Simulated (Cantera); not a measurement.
**Dilute partial oxidation**

An isothermal, constant-pressure homogeneous reactor starts with C₂H₆ : O₂ : N₂ = 0.016 : 0.042 : 1 (molar parts), equivalence ratio 1.3, at 1450 K and 780000 Pa.

Detailed kinetics in Cantera: GRI-Mech 3.0 (53 species, 325 reactions). The temperature is held fixed by assumption; the heat of reaction is taken as removed at once.

```
t (s)       x C₂H₆      x O₂     x CH₃     x N₂O      x H
--------  --------  --------  --------  --------  -------
9.00e-6     0.0148    0.0396   8.42e-5  3.16e-10  5.79e-6
4.56e-5    0.00466    0.0338  0.000226   1.78e-8  4.97e-5
0.000231   1.79e-5   0.00685   5.91e-5   1.17e-7  9.51e-5
0.00117    3.07e-7  0.000234   3.23e-6   5.73e-8  1.76e-5
0.00592    7.64e-8   4.86e-5   7.50e-7   1.50e-8  3.33e-6
0.0300     9.65e-9   8.63e-6   1.69e-7  7.64e-10  7.75e-7
0.152      2.09e-9   5.67e-7   6.87e-8  2.76e-11  3.48e-7
0.770      1.51e-9  1.31e-11   5.77e-8  2.12e-12  3.53e-7
3.90       1.28e-9    <1e-12   5.32e-8    <1e-12  3.67e-7
19.7      7.76e-10    <1e-12   4.18e-8    <1e-12  3.67e-7
100       6.65e-11    <1e-12   1.23e-8    <1e-12  3.69e-7
```
x: mole fraction; the columns are a selection and need not sum to one.

Equilibrium at this temperature and pressure: C₂H₆ <1e-12, O₂ <1e-12, CH₃ <1e-12, N₂O <1e-12, H 3.74e-7 (gas phase only).
